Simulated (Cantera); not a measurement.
Feed: 1 mol TEOS, a varied amount of H2O, 1.3 mol H2, equilibrated at 0.00280 bar.

Equilibrium computed with Cantera from the NASA thermochemical tables; the gas is ideal and each condensed phase is pure. Candidate condensed phases: C, C6H6, C7H8, C8H18, H2O, Si, SiC, SiO2; 123 gas species. The feed counts by its element totals alone. Mutual solubility and eutectic melting of coexisting phases are not modelled. The tables hold silica as quartz up to 1696 K and as liquid above; real silica turns to tridymite and cristobalite and melts near 1996 K. Kinetics and transport are ignored.

Q: What condenses at these points (T in K, n(H2O) in mol): (1773, 2.2); (1723, 0.91); (1423, 4.6); (1723, 3.9); (1273, 5.5); (1823, 5.5); (1423, 1.3); (1623, 3.2)?

A: 
```tsv
T (K)	n(H2O) in mol	condensed phases	Si condensed (%)
1773	2.2	C + SiC	96.8
1723	0.91	C + SiC	97.8
1423	4.6	SiC + SiO2	86.2
1723	3.9	SiC	55.0
1273	5.5	C + SiO2	99.9
1823	5.5	gas only	0.0
1423	1.3	C + SiC	99.3
1623	3.2	SiC	90.0
```
